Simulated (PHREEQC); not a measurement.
Part of a PHREEQC output (ion-association model, phreeqc.dat) (species under 1e-09 mol/kgw left out):

```
Initial solution 1.

-----------------------------Solution composition------------------------------

	Elements           Molality       Moles

	Br                3.779e-05   3.779e-05
	Ca                2.989e-03   2.989e-03
	Cl                1.543e-02   1.543e-02  Charge balance
	F                 3.020e-04   3.020e-04
	K                 3.166e-03   3.166e-03
	Mg                3.188e-03   3.188e-03
	Na                7.137e-02   7.137e-02
	S(6)              4.411e-02   4.411e-02
	Zn                9.624e-04   9.624e-04

----------------------------Description of solution----------------------------

                                       pH  =   2.230
                                       pe  =  10.200
    Specific Conductance (µS/cm,  25°C)  = 9894
                        Density (g/cm³)  =   1.00283
                               Volume (L)  =   1.00399
                        Activity of water  =   0.998
                 Ionic strength (mol/kgw)  =   1.193e-01
                       Mass of water (kg)  =   1.000e+00
                 Total alkalinity (eq/kg)  =  -1.518e-02
                       Temperature (°C)  =  25.00
                  Electrical balance (eq)  =  -1.601e-13
 Percent error, 100*(Cat-|An|)/(Cat+|An|)  =  -0.00
                               Iterations  =   8
                                  Total H  = 1.110276e+02
                                  Total O  = 5.568267e+01

----------------------------Distribution of species----------------------------

                                               Log       Log       Log    mole V
   Species          Molality    Activity  Molality  Activity     Gamma  cm³/mol

   H+              7.197e-03   5.888e-03    -2.143    -2.230    -0.087      0.00
   H2O             5.551e+01   9.976e-01     1.744    -0.001     0.000     18.07
Br            3.779e-05
   Br-             3.779e-05   2.792e-05    -4.423    -4.554    -0.131     24.84
   ZnBr+           1.583e-09   1.221e-09    -8.801    -8.913    -0.113     (0)
Ca            2.989e-03
   Ca+2            1.760e-03   6.540e-04    -2.755    -3.184    -0.430    -17.38
   CaSO4           1.169e-03   1.201e-03    -2.932    -2.920     0.012      7.50
   CaHSO4+         6.027e-05   4.649e-05    -4.220    -4.333    -0.113     (0)
Cl            1.543e-02
   Cl-             1.542e-02   1.162e-02    -1.812    -1.935    -0.123     18.37
   ZnCl+           6.876e-06   5.202e-06    -5.163    -5.284    -0.121    -14.13
   ZnCl2           6.161e-08   6.332e-08    -7.210    -7.198     0.012    102.03
   ZnCl3-          1.092e-09   8.259e-10    -8.962    -9.083    -0.121     16.36
F             3.020e-04
   HF              2.590e-04   2.662e-04    -3.587    -3.575     0.012     12.50
   F-              4.029e-05   3.014e-05    -4.395    -4.521    -0.126     -1.02
   MgF+            1.685e-06   1.288e-06    -5.773    -5.890    -0.117    -10.39
   NaF             8.876e-07   9.123e-07    -6.052    -6.040     0.012      7.26
   ZnF+            9.176e-08   7.079e-08    -7.037    -7.150    -0.113     (0)
   HF2-            3.990e-08   3.078e-08    -7.399    -7.512    -0.113     22.36
K             3.166e-03
   K+              2.959e-03   2.222e-03    -2.529    -2.653    -0.124      9.26
   KSO4-           2.074e-04   1.613e-04    -3.683    -3.792    -0.109     34.40
Mg            3.188e-03
   Mg+2            1.662e-03   6.468e-04    -2.779    -3.189    -0.410    -21.09
   MgSO4           1.524e-03   1.566e-03    -2.817    -2.805     0.012      5.84
   MgF+            1.685e-06   1.288e-06    -5.773    -5.890    -0.117    -10.39
Na            7.137e-02
   Na+             6.786e-02   5.260e-02    -1.168    -1.279    -0.111     -1.06
   NaSO4-          3.502e-03   2.723e-03    -2.456    -2.565    -0.109     16.58
   NaF             8.876e-07   9.123e-07    -6.052    -6.040     0.012      7.26
S(6)          4.411e-02
   SO4-2           2.940e-02   1.033e-02    -1.532    -1.986    -0.454     15.70
   HSO4-           7.665e-03   5.914e-03    -2.115    -2.228    -0.113     40.56
   NaSO4-          3.502e-03   2.723e-03    -2.456    -2.565    -0.109     16.58
   MgSO4           1.524e-03   1.566e-03    -2.817    -2.805     0.012      5.84
   CaSO4           1.169e-03   1.201e-03    -2.932    -2.920     0.012      7.50
   ZnSO4           3.917e-04   4.027e-04    -3.407    -3.395     0.012     21.71
   KSO4-           2.074e-04   1.613e-04    -3.683    -3.792    -0.109     34.40
   Zn(SO4)2-2      9.543e-05   3.381e-05    -4.020    -4.471    -0.451    -11.07
   CaHSO4+         6.027e-05   4.649e-05    -4.220    -4.333    -0.113     (0)
Zn            9.624e-04
   Zn+2            4.682e-04   1.663e-04    -3.330    -3.779    -0.450    -24.63
   ZnSO4           3.917e-04   4.027e-04    -3.407    -3.395     0.012     21.71
   Zn(SO4)2-2      9.543e-05   3.381e-05    -4.020    -4.471    -0.451    -11.07
   ZnCl+           6.876e-06   5.202e-06    -5.163    -5.284    -0.121    -14.13
   ZnF+            9.176e-08   7.079e-08    -7.037    -7.150    -0.113     (0)
   ZnCl2           6.161e-08   6.332e-08    -7.210    -7.198     0.012    102.03
   ZnBr+           1.583e-09   1.221e-09    -8.801    -8.913    -0.113     (0)
   ZnCl3-          1.092e-09   8.259e-10    -8.962    -9.083    -0.121     16.36

------------------------------Saturation indices-------------------------------

  Phase               SI** log IAP   log K(298 K,   1 atm)

  Fluorite         -1.63    -12.23  -10.60  CaF2
  Gypsum           -0.59     -5.17   -4.58  CaSO4:2H2O
  H2(g)           -24.91    -28.01   -3.10  H2
  H2O(g)           -1.50     -0.00    1.50  H2O
  Halite           -4.78     -3.21    1.57  NaCl
  O2(g)           -33.47    -36.36   -2.89  O2
  Sylvite          -5.49     -4.59    0.90  KCl
  Zn(OH)2(e)      -10.82      0.68   11.50  Zn(OH)2

**For a gas, SI = log10(fugacity). Fugacity = pressure * phi / 1 atm.
  For ideal gases, phi = 1.
```

**Question.** What share of the S does its main species hold, and what mean charge does dissolved S carry?

**Answer.** SO4-2 holds 67 % of the S; over all its species the charge per S is -1.59.

This is a speciation only: nothing precipitates in the calculation. Rows of some solids may be left out of the saturation table.
